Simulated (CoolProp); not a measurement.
The fluid at 283.77 K and 0.584 MPa flows at 8.3 m/s in a round tube of 100 mm bore and 45 µm roughness, fully developed (64/Re and Nu = 3.66 if laminar; Colebrook and Gnielinski if turbulent). The same conditions are run with several fluids, on thermodynamics alone (safety and materials aside).

Model: reference Helmholtz-energy equation of state of each fluid (R1234ze(E): Thol 2016; R245fa: Akasaka 2015; ethylbenzene: Zhou 2012; n-pentane: Thol 2019; R236EA: Rui 2013), in CoolProp.

Question: Rank R1234ze(E), R245fa, ethylbenzene, n-pentane, R236EA by Reynolds number, highest first.

Answer: R1234ze(E) (4460000), R236EA (2580000), n-pentane (2520000), R245fa (2420000), ethylbenzene (999000)

```json
[
 {"fluid": "R1234ze(E)", "Darcy friction factor": "0.0164", "pressure drop (Pa/m)": "6850", "heat-transfer coefficient (W/(m² K))": "15100", "mass flow (kg/h)": "284000"},
 {"fluid": "R245fa", "Darcy friction factor": "0.0165", "pressure drop (Pa/m)": "7850", "heat-transfer coefficient (W/(m² K))": "12700", "mass flow (kg/h)": "323000"},
 {"fluid": "ethylbenzene", "Darcy friction factor": "0.0169", "pressure drop (Pa/m)": "5080", "heat-transfer coefficient (W/(m² K))": "8630", "mass flow (kg/h)": "205000"},
 {"fluid": "n-pentane", "Darcy friction factor": "0.0165", "pressure drop (Pa/m)": "3620", "heat-transfer coefficient (W/(m² K))": "13100", "mass flow (kg/h)": "149000"},
 {"fluid": "R236EA", "Darcy friction factor": "0.0165", "pressure drop (Pa/m)": "8390", "heat-transfer coefficient (W/(m² K))": "12400", "mass flow (kg/h)": "346000"}
]
```

Transport values come from each fluid's own correlations; those of R1234ze(E), R245fa, ethylbenzene, n-pentane, R236EA are estimates that may be off by 10 % or more.
